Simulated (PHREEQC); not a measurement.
0.013 mol of Pyrite (FeS2) reacts with 1 kg of water holding 0.00014 mol NaHCO3 and 0.00017 mol Na2SO4 at 25 °C by the database's rate law, with log area 1.8 (m² per mol), exponents 0.67, 0.5 (O2) and -0.11 (H+). Oxygen is held at 0.21 atm. No CO2 enters from the air. Only these solids could form: Goethite.

Equilibrium calculation in PHREEQC: ion-association model, phreeqc.dat.

Task: Predict pH, dissolved Fe (mol/kgw), dissolved S (mol/kgw) at time (s) = 2250000, 7310000, 8440000.

Result: 
```
time (s)    pH  dissolved Fe (mol/kgw)  dissolved S (mol/kgw)
--------  ----  ----------------------  ---------------------
2250000   2.83                 5.50e-9                0.00108
7310000   2.41                 1.39e-7                0.00267
8440000   2.36                 2.07e-7                0.00300
```
